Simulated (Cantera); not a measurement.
Cantera run, input and output.

```python
import numpy as np
import cantera as ct

gas = ct.Solution("gri30.yaml")
gas.TPX = 300, 79000, {'C2H4': 1, 'O2': 2.31, 'N2': 8.68, 'CO2': 0.91}
inlet = ct.Reservoir(gas, clone=True)
gas.equilibrate("HP")  # start burning
reactor = ct.IdealGasConstPressureReactor(gas, energy="on", clone=False)
exhaust = ct.Reservoir(gas, clone=True)
tau = [0.24, 0.11, 0.052, 0.024, 0.011, 0.0053, 0.0025, 0.0011, 0.00053, 0.00025, 0.00012, 5.4e-05][0]
for a, b in ((inlet, reactor), (reactor, exhaust)):
    ct.MassFlowController(a, b, mdot=lambda t: reactor.mass / tau)
net = ct.ReactorNet([reactor])
show = ['C2H4', 'O2', 'CO2', 'H2O2', 'CH2O']

rows = []
print(f"{'tau/s':>10s}{'T/K':>9s}" + "".join(f"{s:>11s}" for s in show))
for tau in [0.24, 0.11, 0.052, 0.024, 0.011, 0.0053, 0.0025, 0.0011, 0.00053, 0.00025, 0.00012, 5.4e-05]:
    net.initial_time = 0.0
    net.advance(30 * tau)
    before = gas.X
    net.advance(40 * tau)
    drift = np.max(np.abs(gas.X - before) / (gas.X + 1e-9))
    rows.append([gas.T, *gas[show].X, drift])
    print(f"{tau:10.3e}{gas.T:9.1f}" + "".join(f"{x:11.3e}" for x in gas[show].X))
```

It prints:

```
     tau/s      T/K       C2H4         O2        CO2       H2O2       CH2O
 2.400e-01   2131.6  1.580e-06  3.026e-04  1.284e-01  1.009e-08  3.430e-07
 1.100e-01   2122.6  2.690e-06  5.082e-04  1.280e-01  1.528e-08  5.338e-07
 5.200e-02   2110.3  4.436e-06  8.364e-04  1.274e-01  2.251e-08  8.001e-07
 2.400e-02   2092.5  7.445e-06  1.369e-03  1.264e-01  3.280e-08  1.205e-06
 1.100e-02   2068.2  1.273e-05  2.165e-03  1.251e-01  4.668e-08  1.834e-06
 5.300e-03   2039.6  2.153e-05  3.170e-03  1.235e-01  6.341e-08  2.776e-06
 2.500e-03   2005.1  3.831e-05  4.458e-03  1.216e-01  8.472e-08  4.426e-06
 1.100e-03   1963.9  7.591e-05  6.165e-03  1.192e-01  1.125e-07  7.878e-06
 5.300e-04   1925.8  1.483e-04  8.104e-03  1.166e-01  1.403e-07  1.418e-05
 2.500e-04   1881.6  3.232e-04  1.116e-02  1.129e-01  1.737e-07  2.855e-05
 1.200e-04   1814.4  8.355e-04  1.747e-02  1.060e-01  2.277e-07  6.654e-05
 5.400e-05    300.0  7.752e-02  1.791e-01  7.054e-02 -6.573e-18 -3.487e-17
```

Computed with Cantera and GRI-Mech 3.0 (53 species, 325 reactions). GRI-Mech 3.0 was tuned for natural gas; its chemistry of ethylene as a main component is partial and can be far from experiment.
